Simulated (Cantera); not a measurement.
An adiabatic, constant-volume homogeneous reactor starts with 2.99 % C2H4, 20.4 % O2, 76.6 % N2, equivalence ratio 0.44, at 1300 K and 1.70 bar.

Cantera simulation using GRI-Mech 3.0 (53 species, 325 reactions); the numbers are that mechanism's predictions, not measurements. GRI-Mech 3.0 was tuned for natural gas; its chemistry of ethylene as a main component is partial and can be far from experiment.

Question: Predict: time of steepest temperature rise; temperature at 2.00 s; equilibrium temperature; x(O2) at 2.00 s; x(N2O) at 2.00 s; x(HO2) at 2.00 s.

Answer: 
```
Quantity                                                            Result
---------------------------------  ---------------------------------------
time of steepest temperature rise                                  87.5 µs
temperature at 2.00 s                                               2487 K
equilibrium temperature                                             2487 K
x(O2) at 2.00 s                        0.105 (gas-phase equilibrium 0.105)
x(N2O) at 2.00 s                   1.53e-6 (gas-phase equilibrium 1.53e-6)
x(HO2) at 2.00 s                   8.24e-6 (gas-phase equilibrium 8.24e-6)
```
